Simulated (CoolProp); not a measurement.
CHF3 (R23) at 436.94 K and 16.7 MPa is throttled through a valve to 3.4 MPa with no heat exchange. Each further row changes one setting.

Model: reference Helmholtz-energy equation of state, Penoncello 2003, in CoolProp.

| case | temperature change (K) | final density (kg/m³) |
|---|---|---|
| as stated | [?] | [?] |
| outlet pressure 1.02 MPa | [?] | 24.2 |
| outlet pressure 4.42 MPa | [?] | 110 |

### Question
Complete the blanks.

### Answer

- as stated, temperature change (K): -53.1
- as stated, final density (kg/m³): 83.5
- outlet pressure 1.02 MPa, temperature change (K): -68.7
- outlet pressure 4.42 MPa, temperature change (K): -47.0
